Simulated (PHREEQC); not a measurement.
PHREEQC input (ion-association model, wateq4f.dat):

```
SOLUTION_SPECIES
  PO4-3 + 3H+ = H3PO4  # constants of phreeqc.dat
    -log_k 21.721
    -delta_h -10.1 kJ
SOLUTION 1
  temp 25
  units mol/kgw
  pH 7 charge
  P 0.01
  F 0.00046
  As(5) 0.085
END
```

Output:

```
Initial solution 1.

-----------------------------Solution composition------------------------------

	Elements           Molality       Moles

	As(5)             8.500e-02   8.500e-02
	F                 4.600e-04   4.600e-04
	P                 1.000e-02   1.000e-02

----------------------------Description of solution----------------------------

                                       pH  =   1.705      Charge balance
                                       pe  =   4.000
                        Activity of water  =   0.998
                 Ionic strength (mol/kgw)  =   2.225e-02
                       Mass of water (kg)  =   1.000e+00
                 Total alkalinity (eq/kg)  =  -9.546e-02
                       Temperature (°C)  =  25.00
                  Electrical balance (eq)  =  -1.883e-16
 Percent error, 100*(Cat-|An|)/(Cat+|An|)  =  -0.00
                               Iterations  =  10
                                  Total H  = 1.112979e+02
                                  Total O  = 5.588622e+01

----------------------------Distribution of species----------------------------

                                               Log       Log       Log    mole V
   Species          Molality    Activity  Molality  Activity     Gamma  cm³/mol

   H+              2.225e-02   1.970e-02    -1.653    -1.705    -0.053      0.00
   OH-             5.888e-13   5.071e-13   -12.230   -12.295    -0.065     (0)
   H2O             5.551e+01   9.980e-01     1.744    -0.001     0.000     18.07
As(5)         8.500e-02
   H3AsO4          6.561e-02   6.595e-02    -1.183    -1.181     0.002     (0)
   H2AsO4-         1.939e-02   1.678e-02    -1.713    -1.775    -0.063     (0)
   HAsO4-2         1.050e-07   5.890e-08    -6.979    -7.230    -0.251     (0)
   AsO4-3          2.459e-17   6.693e-18   -16.609   -17.174    -0.565     (0)
F             4.600e-04
   HF              4.415e-04   4.437e-04    -3.355    -3.353     0.002     (0)
   F-              1.744e-05   1.502e-05    -4.758    -4.823    -0.065     (0)
   H2F2            5.105e-07   5.132e-07    -6.292    -6.290     0.002     (0)
   HF2-            2.969e-08   2.557e-08    -7.527    -7.592    -0.065     (0)
H(0)          5.469e-15
   H2              2.734e-15   2.748e-15   -14.563   -14.561     0.002     (0)
O(0)          0.000e+00
   O2              0.000e+00   0.000e+00   -63.262   -63.260     0.002     (0)
P             1.000e-02
   H3PO4           7.153e-03   7.190e-03    -2.145    -2.143     0.002     (0)
   H2PO4-          2.847e-03   2.479e-03    -2.546    -2.606    -0.060     (0)
   HPO4-2          1.371e-08   7.810e-09    -7.863    -8.107    -0.244     (0)
   PO4-3           6.340e-19   1.787e-19   -18.198   -18.748    -0.550     (0)

------------------------------Saturation indices-------------------------------

  Phase               SI** log IAP   log K(298 K,   1 atm)

  As2O5(cr)       -10.59     -2.36    8.23  As2O5
  H2(g)           -11.41    -14.56   -3.15  H2
  H2O(g)           -1.51     -0.00    1.51  H2O
  O2(g)           -60.37    -63.26   -2.89  O2

**For a gas, SI = log10(fugacity). Fugacity = pressure * phi / 1 atm.
  For ideal gases, phi = 1.
```

This is a speciation only: nothing precipitates in the calculation. H3PO4, which wateq4f.dat lacks, is added to it with the constant of phreeqc.dat. Rows of some solids may be left out of the saturation table. The pe isn't typed and stays at its default of 4, so the indices of metals, sulfur and redox gases mean little.
